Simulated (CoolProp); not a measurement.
CHF3 (R23) at 281.84 K and 8.04 MPa flows at 0.058 m/s in a round tube of 50 mm bore and 1.5 µm roughness, fully developed (64/Re and Nu = 3.66 if laminar; Colebrook and Gnielinski if turbulent). Each further row changes one setting.

The numbers come from the reference Helmholtz-energy equation of state, Penoncello 2003 in CoolProp.

| case | Reynolds number | Darcy friction factor | pressure drop (Pa/m) | heat-transfer coefficient (W/(m² K)) | mass flow (kg/h) |
|---|---|---|---|---|---|
| as stated | 31200 | 0.0233 | 0.830 | 202 | 433 |
| velocity 0.116 m/s | 62500 | 0.0200 | 2.84 | 360 | 866 |
| diameter 100 mm | 62500 | 0.0200 | 0.354 | 179 | 1730 |

Viscosity comes from a separate model (Shan 2000). Thermal conductivity comes from a separate model (Shan 2000).
